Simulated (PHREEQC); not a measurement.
Predominance of As at 40 °C: total As 2e-06 mol/kgw, in an inert sodium salt; pH is set by adding NaOH or an inert acid, and the ionic strength runs from 0.10 to 0.56 mol/kgw over the map. No CO2 enters from the air. The second axis is pe, inside the stability field of water, with full redox equilibrium. Only these solids could form: Arsenolite, As_native.  Each point names the form that holds most of the As.

Equilibrium calculation in PHREEQC: ion-association model, wateq4f.dat.

Q: At pe = 12, how does the predominant form change with pH (grid from 1 to 7, step 1)?

A: H3AsO4 (aq) at pH 1 to 2; H2AsO4- at pH 3 to 6; HAsO4-2 at pH 7.

Q: At pe = 5, how does the predominant form change with pH (grid from 1 to 13, step 1)?

A: H3AsO3 (aq) at pH 1 to 3; H2AsO4- at pH 4 to 6; HAsO4-2 at pH 7 to 10; AsO4-3 at pH 11 to 13.

Phases and species missing from the database can't appear, and slow reactions may keep a real system off this map. Away from 25 °C the constants follow the database's enthalpies or fits; those with neither stay at their 25 °C values.
